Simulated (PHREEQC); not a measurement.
# Sulfide liquor: speciation

Solution (25 °C): 0.034 mol H2S, 4.5e-05 mol HCl and 3.2e-05 mol FeCl2 per kg of water. Closed to the air; pH follows from the charge balance.

Computed with PHREEQC (ion-association model, wateq4f.dat).

Problem. Give the saturation index SI = log(IAP/K) of FeS(ppt) (FeS), Mackinawite (FeS), before anything precipitates. Which could form?

Solution. FeS(ppt) -1.42; Mackinawite -0.68. All of them are undersaturated. (pH 3.95.)
